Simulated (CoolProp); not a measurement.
A single-stage vapour-compression cycle with the fluid: evaporating at 311.15 K (dew point), condensing at 373.15 K (bubble point), superheat 10 K, subcooling 5 K, compressor efficiency 0.8, no pressure losses. The same conditions are run with several fluids, on thermodynamics alone (safety and materials aside).

Values from CoolProp's reference Helmholtz-energy equation of state of each fluid (isobutane: Bücker 2006; cyclohexane: Zhou 2014; R1234ze(E): Thol 2016; R1336mzz(Z): McLinden 2020; R245ca: Zhou 2016; R114: Platzer 1990). The equations of Platzer and Polt are older, rougher fits.

### Question
Rank isobutane, cyclohexane, R1234ze(E), R1336mzz(Z), R245ca, R114 by cooling COP, highest first.

### Answer
cyclohexane (3.32), R245ca (2.96), R1336mzz(Z) (2.86), R114 (2.67), isobutane (2.60), R1234ze(E) (2.25)

| fluid | pressure ratio | discharge temperature (K) | refrigerating effect (kJ/kg) | volumetric capacity (kJ/m³) |
|---|---|---|---|---|
| isobutane | 3.94 | 378.2 | 175 | 2160 |
| cyclohexane | 7.69 | 379.6 | 281 | 203 |
| R1234ze(E) | 4.17 | 386.0 | 75.4 | 2740 |
| R1336mzz(Z) | 5.92 | 373.2 | 96.6 | 747 |
| R245ca | 5.76 | 375.0 | 123 | 1050 |
| R114 | 4.45 | 373.6 | 68.8 | 1530 |

The compression ends wet for: R1336mzz(Z).
